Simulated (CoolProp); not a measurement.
The fluid at 227.51 K and 7.58 MPa flows at 4.6 m/s in a round tube of 12.7 mm bore and 45 µm roughness, fully developed (64/Re and Nu = 3.66 if laminar; Colebrook and Gnielinski if turbulent). The same conditions are run with several fluids, on thermodynamics alone (safety and materials aside).

Values from CoolProp's reference Helmholtz-energy equation of state of each fluid (C3F8 (R218): Lemmon 2006; R125: Lemmon 2005; R123: Younglove 1994; R1234ze(E): Thol 2016; n-octane: Beckmüller 2019).

Question: Rank C3F8 (R218), R125, R123, R1234ze(E), n-octane by Reynolds number, highest first.

Answer: R125 (204000), C3F8 (R218) (168000), R1234ze(E) (151000), R123 (82000), n-octane (24100)

| fluid | Darcy friction factor | pressure drop (Pa/m) | heat-transfer coefficient (W/(m² K)) | mass flow (kg/h) |
|---|---|---|---|---|
| C3F8 (R218) | 0.0281 | 39300 | 7720 | 3510 |
| R125 | 0.0280 | 35700 | 10900 | 3210 |
| R123 | 0.0288 | 39500 | 6300 | 3450 |
| R1234ze(E) | 0.0282 | 32400 | 9690 | 2890 |
| n-octane | 0.0316 | 20000 | 3840 | 1590 |

Transport values come from each fluid's own correlations; those of C3F8 (R218), R1234ze(E) are estimates that may be off by 10 % or more.
